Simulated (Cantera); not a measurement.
A closed system holds: 1 mol Ti, 12 mol N2, 260 mol H2, at 1598 K and 105 Torr.

These are equilibrium values from Cantera (NASA tables, ideal gas, pure condensed phases), not measurements of a reactor. Candidate condensed phases: Ti, TiN; 10 gas species. TiN: taken at fixed stoichiometry. The numbers say what is thermodynamically allowed, not how fast it happens.

Question: What is the equilibrium state?

Answer: 
```
Property                              Value
--------------------------------  ---------
x(H2)                                 0.958
x(N2)                                0.0424
x(H)                               0.000139
x(NH3)                              1.27e-6
n(TiN(s))                          1.00 mol
gas amount                        271.5 mol
log10 activity of Ti(β) (absent)      -4.99
```
